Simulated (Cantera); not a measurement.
A closed system holds: 1 mol CHF3, 0.91 mol F2, 3.1 mol H2, held at 3077 °C and 5.80 mbar.

Cantera equilibrium calculation (NASA polynomials, part measured and part estimated; ideal gas, pure solids and liquids). Candidate condensed phases: C, C6H6, C7H8, C8H18; 95 gas species. Rates play no part.

Base state: H 0.443, HF 0.280, F 0.204, C 0.0359, C3 0.0136, CF 0.00938, C2 0.00710, H2 0.00663 (mole fractions); condensed: gas only.

What changes in the equilibrium state with this change: pressure from 5.80 mbar to 1.50 mbar?


```tsv
species	before	after
H	0.443	0.507
F	0.204	0.297
HF	0.280	0.120
C3	0.0136	0.00410
C	0.0359	0.0592
C5	2.80e-5	1.54e-6
C2H2 (acetylene)	4.45e-5	2.75e-6
C4	2.37e-5	3.04e-6
C2H	0.000797	0.000166
```
